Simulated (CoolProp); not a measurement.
A simple Rankine cycle with acetone: condensing at 297.15 K, boiler at 1.5 MPa, turbine inlet 549 K, turbine efficiency 0.65, pump efficiency 0.7, no recuperator. Each further row changes one setting.

Computed with CoolProp (reference Helmholtz-energy equation of state, Lemmon 2006). It is a short technical equation, of lower accuracy than the large ones.

```
case                             thermal efficiency (%)  net work (kJ/kg)  heat in (kJ/kg)  turbine exit temperature (K)  volume ratio over the turbine
-------------------------------  ----------------------  ----------------  ---------------  ----------------------------  -----------------------------
as stated                                          17.5               162              925                         445.5                           45.8
condensing temperature 289.15 K                    18.6               175              942                         437.9                           64.5
boiler pressure 1.05 MPa                           16.3               152              934                         456.7                           31.8
turbine efficiency 0.55                            14.8               137              925                         460.1                           47.3
```
